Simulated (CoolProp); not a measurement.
The fluid at 415.39 K and 14.3 MPa is throttled through a valve to 7.52 MPa with no heat exchange. The same conditions are run with several fluids, on thermodynamics alone (safety and materials aside).

The numbers come from the reference Helmholtz-energy equation of state of each fluid (n-perfluorohexane: Gao 2022; R1234ze(Z): Akasaka 2019; tetradecamethylhexasiloxane (MD4M): Thol 2019; m-xylene: Zhou 2012; chlorine: Thol 2021) in CoolProp.

```
fluid                               temperature change (K)  final density (kg/m³)
----------------------------------  ----------------------  ---------------------
n-perfluorohexane                                      ___                   1360
R1234ze(Z)                                             ___                    896
tetradecamethylhexasiloxane (MD4M)                    +2.4                    789
m-xylene                                               ___                    762
chlorine                                              -8.7                    935
```

### Question
Fill in the missing entries.

### Answer

- n-perfluorohexane, temperature change (K): +0.5
- R1234ze(Z), temperature change (K): -2.7
- m-xylene, temperature change (K): +2.2
